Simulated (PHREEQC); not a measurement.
A made-up water analysis in mg/kgw, 25 °C, pH 4.01, pe 10.2: Na 57.1; K 0.938; Ca 29.7; Mg 22.9; Cl 38.4; S(6) as SO4 246; Cu(2) 1.54; Al 0.0679; Cd 0.0729; Ba 0.102.

Valence states are taken as typed.

The numbers come from PHREEQC with the ion-association model, phreeqc.dat.

This is a speciation only: nothing precipitates in the calculation.

### Question
Order these Al species by the share of Al that they hold, largest first: AlSO4+, AlOH+2, Al(SO4)2-, Al+3, Al(OH)2+.

### Answer
AlSO4+ (67 %), Al+3 (28 %), Al(SO4)2- (3.2 %), AlOH+2 (1.9 %), Al(OH)2+ (0.11 %)

The pH is 4.01 and the ionic strength 0.00912 mol/kgw. Examples of supersaturated solids here: Barite. Others may be too.
